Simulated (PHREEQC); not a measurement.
Buffer (model solution)

Solution (25 °C): 0.18 mol/kgw KHCO3, 0.00094 mol/kgw Na2HPO4 and 0.00088 mol/kgw NaCl. Closed to the air; pH follows from the charge balance.

Model: ion-association model, phreeqc.dat, run in PHREEQC.

No solid was allowed to form.

Question: Predict the pH, specific conductance.

Answer: pH 8.08; specific conductance 17100 µS/cm.

Question: In which forms is C present?

Answer: HCO3- 97 %, CO3-2 1.3 %, CO2 1.3 % of the C.
